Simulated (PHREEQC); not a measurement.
Buffer: an equilibrium model

Solution (25 °C): 0.084 mol/kgw H3PO4, 0.0064 mol/kgw KOH and 0.0048 mol/kgw NaCl. It is in equilibrium with CO2 at log p = -3.4 (atm). Otherwise closed; pH follows from the charge balance.

Model: ion-association model, phreeqc.dat, run in PHREEQC.

This is a speciation only: nothing precipitates in the calculation.

Problem. Estimate the pH, specific conductance.

Solution. pH 1.76; specific conductance 7950 µS/cm.

Problem. In which forms is P present?

Solution. H3PO4 69 %, H2PO4- 31 % of the P.
